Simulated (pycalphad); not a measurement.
CALPHAD calculation (pycalphad, COST 507 light-alloy database (1999)), 1 atm. These are 1990s assessments: newer ones move some temperatures and phases. The system is extrapolated from its subsystems; higher-order compounds may be missing. Phase fractions are per mole of atoms. Diffusion is slow at the low end, where real alloys seldom reach equilibrium.

### Question
Give the equilibrium state of Ti-2.816Si-8.923Mn (wt.%) at 1027 °C.

### Answer
```
T = 1300.00 K, P = 101325 Pa, N = 1 mol of atoms
G = -77663 J/mol, H = 24217 J/mol, S = 78.37 J/(mol K)  (SER reference)
chemical potentials (J/mol): Ti -67525, Si -236455, Mn -94725
phase             fraction      x(Ti)      x(Si)      x(Mn)
BCC_A2              0.9514     0.8876     0.0314     0.0810
SI3TI5              0.0486     0.6354     0.3646       none
```

### Question
Give the equilibrium state of Ti-2.816Si-8.923Mn (wt.%) at 527 °C.

### Answer
HCP_A3, fraction 0.670, with 0.22 Si, 0.38 Mn wt.%; SITI3, fraction 0.180, with 16.4 Si, no Mn wt.%; ALPHA_TIMN, fraction 0.150, with no Si, 53.4 Mn wt.%.

Database names, with the compositions (at.%) that they take in these runs: SI3TI5: Ti 64 Si 36; SITI3: Ti 75 Si 25; ALPHA_TIMN: Ti 50 Mn 50. BCC_A2 is bcc; HCP_A3 is hcp. An entry "none" or "no" means that the model of the phase leaves that element out.
